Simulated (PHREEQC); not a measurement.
PHREEQC input (ion-association model, phreeqc.dat):

```
SOLUTION 1
  temp 75
  units mmol/kgw
  pH 7 charge
  S(6) 29
  Mn(2) 29
  Cl 0.06
  Zn 0.03
END
```

Output:

```
Initial solution 1.

-----------------------------Solution composition------------------------------

	Elements           Molality       Moles

	Cl                6.000e-05   6.000e-05
	Mn(2)             2.900e-02   2.900e-02
	S(6)              2.900e-02   2.900e-02
	Zn                3.000e-05   3.000e-05

----------------------------Description of solution----------------------------

                                       pH  =   5.864      Charge balance
                                       pe  =   4.000
    Specific Conductance (µS/cm,  75°C)  = 6513
                        Density (g/cm³)  =   0.97901
                               Volume (L)  =   1.02592
                        Activity of water  =   0.999
                 Ionic strength (mol/kgw)  =   5.775e-02
                       Mass of water (kg)  =   1.000e+00
                 Total alkalinity (eq/kg)  =   2.686e-15
                       Temperature (°C)  =  75.00
                  Electrical balance (eq)  =   8.636e-12
 Percent error, 100*(Cat-|An|)/(Cat+|An|)  =   0.00
                               Iterations  =   7
                                  Total H  = 1.110124e+02
                                  Total O  = 5.562222e+01

----------------------------Distribution of species----------------------------

                                               Log       Log       Log    mole V
   Species          Molality    Activity  Molality  Activity     Gamma  cm³/mol

   H+              1.640e-06   1.369e-06    -5.785    -5.864    -0.078      0.00
   OH-             1.911e-07   1.498e-07    -6.719    -6.824    -0.106     -4.05
   H2O             5.551e+01   9.993e-01     1.744    -0.000     0.000     18.48
Cl            6.000e-05
   Cl-             5.853e-05   4.609e-05    -4.233    -4.336    -0.104     17.88
   MnCl+           1.459e-06   1.168e-06    -5.836    -5.932    -0.097      1.21
   ZnCl+           6.885e-09   5.438e-09    -8.162    -8.265    -0.102     14.48
   MnCl2           2.320e-11   2.351e-11   -10.635   -10.629     0.006     50.15
   ZnOHCl          7.294e-12   7.392e-12   -11.137   -11.131     0.006     (0)
   ZnCl2           3.076e-13   3.117e-13   -12.512   -12.506     0.006     45.04
   MnCl3-          3.726e-16   2.984e-16   -15.429   -15.525    -0.097     40.96
   ZnCl3-          2.639e-17   2.084e-17   -16.579   -16.681    -0.102     18.68
   ZnCl4-2         1.644e-21   6.759e-22   -20.784   -21.170    -0.386    148.59
H(0)          1.709e-23
   H2              8.546e-24   8.661e-24   -23.068   -23.062     0.006     28.58
Mn(2)         2.900e-02
   MnSO4           1.457e-02   1.476e-02    -1.837    -1.831     0.006      9.66
   Mn+2            1.443e-02   6.224e-03    -1.841    -2.206    -0.365    -19.19
   MnOH+           4.784e-06   3.830e-06    -5.320    -5.417    -0.097     (0)
   MnCl+           1.459e-06   1.168e-06    -5.836    -5.932    -0.097      1.21
   MnCl2           2.320e-11   2.351e-11   -10.635   -10.629     0.006     50.15
   MnCl3-          3.726e-16   2.984e-16   -15.429   -15.525    -0.097     40.96
   Mn(OH)3-        4.792e-20   3.837e-20   -19.319   -19.416    -0.097     (0)
O(0)          7.216e-33
   O2              3.608e-33   3.656e-33   -32.443   -32.437     0.006     32.99
S(6)          2.900e-02
   MnSO4           1.457e-02   1.476e-02    -1.837    -1.831     0.006      9.66
   SO4-2           1.441e-02   5.893e-03    -1.841    -2.230    -0.388     16.60
   ZnSO4           1.258e-05   1.275e-05    -4.900    -4.895     0.006     17.05
   HSO4-           3.507e-06   2.788e-06    -5.455    -5.555    -0.100     41.64
   Zn(SO4)2-2      1.099e-06   4.391e-07    -5.959    -6.357    -0.398     12.46
Zn            3.000e-05
   Zn+2            1.614e-05   6.635e-06    -4.792    -5.178    -0.386    -27.51
   ZnSO4           1.258e-05   1.275e-05    -4.900    -4.895     0.006     17.05
   Zn(SO4)2-2      1.099e-06   4.391e-07    -5.959    -6.357    -0.398     12.46
   ZnOH+           1.719e-07   1.367e-07    -6.765    -6.864    -0.100     (0)
   ZnCl+           6.885e-09   5.438e-09    -8.162    -8.265    -0.102     14.48
   Zn(OH)2         4.393e-11   4.451e-11   -10.357   -10.351     0.006     (0)
   ZnOHCl          7.294e-12   7.392e-12   -11.137   -11.131     0.006     (0)
   ZnCl2           3.076e-13   3.117e-13   -12.512   -12.506     0.006     45.04
   Zn(OH)3-        1.292e-16   1.028e-16   -15.889   -15.988    -0.100     (0)
   ZnCl3-          2.639e-17   2.084e-17   -16.579   -16.681    -0.102     18.68
   ZnCl4-2         1.644e-21   6.759e-22   -20.784   -21.170    -0.386    148.59
   Zn(OH)4-2       2.975e-23   1.189e-23   -22.526   -22.925    -0.398     (0)

------------------------------Saturation indices-------------------------------

  Phase               SI** log IAP   log K(348 K,   1 atm)

  H2(g)           -19.93    -23.06   -3.13  H2
  H2O(g)           -0.42     -0.00    0.42  H2O
  Hausmannite      -2.15     48.29   50.44  Mn3O4
  Manganite        -5.96     19.38   25.34  MnOOH
  O2(g)           -29.34    -32.44   -3.10  O2
  Pyrochroite      -5.68      9.52   15.20  Mn(OH)2
  Pyrolusite       -5.28     29.25   34.53  MnO2:H2O
  Zn(OH)2(e)       -4.95      6.55   11.50  Zn(OH)2

**For a gas, SI = log10(fugacity). Fugacity = pressure * phi / 1 atm.
  For ideal gases, phi = 1.
```

No solid was allowed to form. Complexes and solids missing from the database can't appear. At this temperature some constants are extrapolated from 25 °C, and those without enthalpy data are left unchanged. Rows of some solids may be left out of the saturation table. The pe isn't typed and stays at its default of 4, so the indices of metals, sulfur and redox gases mean little. Solids whose constants lack an enthalpy keep their 25 °C log K in the table.
